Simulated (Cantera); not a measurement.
A Cantera script and its output.

```python
import numpy as np
import cantera as ct

gas = ct.Solution("gri30.yaml")
gas.TPX = 1300, 1000000, {'C2H4': 1, 'O2': 6.98, 'N2': 26.2}
reactor = ct.IdealGasReactor(gas, energy="on", clone=False)
net = ct.ReactorNet([reactor])
net.rtol, net.atol = 1e-08, 1e-16
show = ['C2H4', 'O2', 'NO', 'C2H', 'NO2', 'H2', 'OH']
times = np.geomspace(2e-06, 0.5, 11)

steps = ct.SolutionArray(gas, extra=["t"])
rows = []
print(f"{'t/s':>10s}{'T/K':>9s}{'P/Pa':>11s}" + "".join(f"{s:>11s}" for s in show))
for t in times:
    while net.time < t:
        t_next = net.step()
        steps.append(gas.state, t=t_next)
    rows.append([np.interp(t, steps.t, y) for y in (steps.T, steps.P, *steps(*show).X.T)])
    print(f"{t:10.3e}{rows[-1][0]:9.1f}{rows[-1][1]:11.4g}" + "".join(f"{x:11.3e}" for x in rows[-1][2:]))
rate = np.gradient(steps.T, steps.t)
print("integrator steps:", len(steps.t))
if steps.T.max() > steps.T[0] + 200:
    print(f"time of steepest temperature rise: {steps.t[rate.argmax()]:.4e} s")
gas.TPX = 1300, 1000000, {'C2H4': 1, 'O2': 6.98, 'N2': 26.2}
gas.equilibrate("UV")
print(f"equilibrium (UV): T = {gas.T:.1f} K  " + "  ".join(f"{s} {gas[s].X[0]:.3e}" for s in show))
```

Result:

```
       t/s      T/K       P/Pa       C2H4         O2         NO        C2H        NO2         H2         OH
 2.000e-06   1300.0      1e+06  2.926e-02  2.042e-01  1.011e-20  1.019e-20  2.718e-27  1.890e-08  5.442e-12
 6.931e-06   1300.0      1e+06  2.926e-02  2.042e-01  7.312e-20  7.838e-20  9.340e-26  6.557e-08  1.211e-11
 2.402e-05   1300.0      1e+06  2.926e-02  2.042e-01  9.335e-19  1.736e-18  1.276e-23  2.282e-07  7.749e-11
 8.326e-05   1300.1      1e+06  2.925e-02  2.042e-01  9.589e-16  6.350e-15  5.064e-18  1.603e-06  6.684e-08
 2.885e-04   2537.3  1.958e+06  1.166e-28  1.145e-01  1.402e-03  1.327e-24  3.910e-06  2.654e-04  4.951e-03
 1.000e-03   2526.8  1.949e+06  8.908e-29  1.124e-01  5.742e-03  9.794e-25  1.600e-05  2.559e-04  4.781e-03
 3.466e-03   2509.0  1.935e+06  6.082e-29  1.088e-01  1.297e-02  6.249e-25  3.610e-05  2.405e-04  4.506e-03
 1.201e-02   2501.2  1.929e+06  5.127e-29  1.073e-01  1.612e-02  5.116e-25  4.484e-05  2.339e-04  4.389e-03
 4.163e-02   2501.0  1.929e+06  5.109e-29  1.072e-01  1.618e-02  5.095e-25  4.502e-05  2.338e-04  4.386e-03
 1.443e-01   2501.0  1.929e+06  5.109e-29  1.072e-01  1.618e-02  5.095e-25  4.502e-05  2.338e-04  4.386e-03
 5.000e-01   2501.0  1.929e+06  5.109e-29  1.072e-01  1.618e-02  5.095e-25  4.502e-05  2.338e-04  4.386e-03
integrator steps: 1716
time of steepest temperature rise: 1.0582e-04 s
equilibrium (UV): T = 2501.0 K  C2H4 6.710e-29  O2 1.072e-01  NO 1.618e-02  C2H 5.613e-25  NO2 4.502e-05  H2 2.338e-04  OH 4.386e-03
```

Detailed kinetics in Cantera: GRI-Mech 3.0 (53 species, 325 reactions). GRI-Mech 3.0 was tuned for natural gas; its chemistry of ethylene as a main component is partial and can be far from experiment.
